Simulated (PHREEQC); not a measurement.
Part of a PHREEQC output (ion-association model, wateq4f.dat) (species under 1e-09 mol/kgw left out):

```
Initial solution 1.

-----------------------------Solution composition------------------------------

	Elements           Molality       Moles

	Cl                7.800e-02   7.800e-02
	Na                1.120e-01   1.120e-01
	P                 2.600e-02   2.600e-02

----------------------------Description of solution----------------------------

                                       pH  =   6.454      Charge balance
                                       pe  =   4.000
                        Activity of water  =   0.996
                 Ionic strength (mol/kgw)  =   1.189e-01
                       Mass of water (kg)  =   1.000e+00
                 Total alkalinity (eq/kg)  =   8.000e-03
                       Temperature (°C)  =  35.00
                  Electrical balance (eq)  =   1.694e-17
 Percent error, 100*(Cat-|An|)/(Cat+|An|)  =   0.00
                               Iterations  =   7
                                  Total H  = 1.110564e+02
                                  Total O  = 5.561022e+01

----------------------------Distribution of species----------------------------

                                               Log       Log       Log    mole V
   Species          Molality    Activity  Molality  Activity     Gamma  cm³/mol

   H+              4.306e-07   3.513e-07    -6.366    -6.454    -0.088      0.00
   OH-             7.820e-08   5.824e-08    -7.107    -7.235    -0.128     (0)
   H2O             5.551e+01   9.963e-01     1.744    -0.002     0.000     18.12
Cl            7.800e-02
   Cl-             7.800e-02   5.833e-02    -1.108    -1.234    -0.126     (0)
Na            1.120e-01
   Na+             1.114e-01   8.569e-02    -0.953    -1.067    -0.114     (0)
   NaHPO4-         5.611e-04   4.347e-04    -3.251    -3.362    -0.111     (0)
P             2.600e-02
   H2PO4-          1.800e-02   1.394e-02    -1.745    -1.856    -0.111     (0)
   HPO4-2          7.440e-03   2.601e-03    -2.128    -2.585    -0.456     (0)
   NaHPO4-         5.611e-04   4.347e-04    -3.251    -3.362    -0.111     (0)
   H3PO4           7.875e-07   8.094e-07    -6.104    -6.092     0.012     (0)
   PO4-3           4.308e-08   4.050e-09    -7.366    -8.393    -1.027     (0)

------------------------------Saturation indices-------------------------------

  Phase               SI** log IAP   log K(308 K,   1 atm)

  H2(g)           -20.91    -24.10   -3.19  H2
  H2O(g)           -1.26     -0.00    1.26  H2O
  Halite           -3.91     -2.30    1.60  NaCl
  O2(g)           -38.10    -41.06   -2.96  O2

**For a gas, SI = log10(fugacity). Fugacity = pressure * phi / 1 atm.
  For ideal gases, phi = 1.
```

What share of the P does its main species hold, and what mean charge does dissolved P carry?

H2PO4- holds 69 % of the P; over all its species the charge per P is -1.29.

No solid was allowed to form. H3PO4, which wateq4f.dat lacks, is added to it with the constant of phreeqc.dat. Rows of some solids may be left out of the saturation table. The pe isn't typed and stays at its default of 4, so the indices of metals, sulfur and redox gases mean little. Solids whose constants lack an enthalpy keep their 25 °C log K in the table.
